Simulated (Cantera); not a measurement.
What does this Cantera script print?

```python
import numpy as np
import cantera as ct

gas_names = """
    O2 F2
""".split()
cond_names = """
    Ca(a) CaF2(a) CaO(s)
""".split()


# ... load() reads the species with a 1 bar reference pressure and builds the phases ...
species = {s.name: s for s in load("nasa_gas.yaml", gas_names) + load("nasa_condensed.yaml", cond_names)}
T = 625
g = {n: (s.thermo.h(T) - T * s.thermo.s(T)) / (ct.gas_constant * T * np.log(10)) for n, s in species.items()}
valid = cond_names  # the entries whose range holds T


def stable(la, lb):
    # potentials (over RT ln 10) of the two non-metals from log10 p(O2) and log10 p(F2) in bar
    mu = {}
    mu["O"] = (g["O2"] + la) / 2
    mu["F"] = (g["F2"] + lb) / 2
    cost = {}
    for n in valid:
        c = species[n].composition
        cost[n] = (g[n] - sum(c.get(e, 0) * m for e, m in mu.items())) / c["Ca"]
    return min(cost, key=cost.get)


results = []
for lb in [0, -6.2, -12.4, -18.6, -24.8, -31, -37.2, -43.4, -49.6, -55.8, -62]:
    row = [stable(la, lb) for la in [-66, -63.1, -60.2, -57.3, -54.3, -51.4, -48.5, -45.6, -42.7, -39.8, -36.9, -34, -31, -28.1, -25.2, -22.3, -19.4, -16.5, -13.6, -10.7, -7.7, -4.8, -1.9, 1]]
    results.append(row)
    print(f"{lb:6.1f}  " + " ".join(f"{valid.index(n):x}" for n in row))
print("key: " + ", ".join(f"{i:x} {n}" for i, n in enumerate(valid)))
```

Output:

```
   0.0  1 1 1 1 1 1 1 1 1 1 1 1 1 1 1 1 1 1 1 1 1 1 1 1
  -6.2  1 1 1 1 1 1 1 1 1 1 1 1 1 1 1 1 1 1 1 1 1 1 1 1
 -12.4  1 1 1 1 1 1 1 1 1 1 1 1 1 1 1 1 1 1 1 1 1 1 1 1
 -18.6  1 1 1 1 1 1 1 1 1 1 1 1 1 1 1 1 1 1 1 1 1 1 1 1
 -24.8  1 1 1 1 1 1 1 1 1 1 1 1 1 1 1 1 1 1 1 1 1 1 1 1
 -31.0  1 1 1 1 1 1 1 1 1 1 1 1 1 1 1 1 1 1 1 1 1 1 1 1
 -37.2  1 1 1 1 1 1 1 1 1 1 1 1 1 1 1 1 1 1 1 1 1 1 1 1
 -43.4  1 1 1 1 1 1 1 1 1 1 1 1 1 1 1 1 1 1 1 1 1 1 1 1
 -49.6  1 1 1 1 1 1 1 1 1 1 1 1 1 1 1 1 1 1 1 1 1 2 2 2
 -55.8  1 1 1 1 1 1 1 1 1 1 1 1 1 1 1 1 2 2 2 2 2 2 2 2
 -62.0  1 1 1 1 1 1 1 1 1 1 1 1 2 2 2 2 2 2 2 2 2 2 2 2
key: 0 Ca(a), 1 CaF2(a), 2 CaO(s)
```

Source: NASA polynomial tables (part measured, part estimated), evaluated in Cantera. Not in the tables: oxide halides.
